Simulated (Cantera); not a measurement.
Standard-state values (1 bar) from the NASA 1993 polynomials, evaluated with Cantera. Values are per mole of reaction as written; species without (g) are pure solids or liquids, kept so even where they would boil at 1 bar.

a) 2 Ca + O2(g) ⇌ 2 CaO
b) 4 Al + O2(g) ⇌ 2 Al2O(g)
c) 1.333 V + O2(g) ⇌ 0.6667 V2O3

Problem. Order these by ΔG° at 1948 K, most negative first.

Solution. a (-852 kJ), b (-546 kJ), c (-495 kJ)
